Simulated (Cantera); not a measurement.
A perfectly stirred reactor is fed with C2H4 : O2 : N2 = 0.006 : 0.0067 : 1 (molar parts), at 450 Torr; it is held at 1173 K, and followed from long to short residence time.

Detailed kinetics in Cantera: GRI-Mech 3.0 (53 species, 325 reactions). GRI-Mech 3.0 was tuned for natural gas; its chemistry of ethylene as a main component is partial and can be far from experiment.

Problem. Predict: x(C2H4) at τ = 0.530 s; x(O2) at τ = 0.530 s; x(CH2CO) at τ = 0.530 s; x(CH2O) at τ = 0.530 s; x(H2O) at τ = 0.530 s; x(C2H4) at τ = 9.20 ms; x(O2) at τ = 9.20 ms; x(CH2CO) at τ = 9.20 ms; x(CH2O) at τ = 9.20 ms; x(H2O) at τ = 9.20 ms.

Solution. x(C2H4) at τ = 0.530 s: 0.000855
x(O2) at τ = 0.530 s: 0.000742
x(CH2CO) at τ = 0.530 s: 3.94e-5
x(CH2O) at τ = 0.530 s: 7.60e-6
x(H2O) at τ = 0.530 s: 0.00336
x(C2H4) at τ = 9.20 ms: 0.00313
x(O2) at τ = 9.20 ms: 0.00355
x(CH2CO) at τ = 9.20 ms: 0.000205
x(CH2O) at τ = 9.20 ms: 6.75e-5
x(H2O) at τ = 9.20 ms: 0.00181
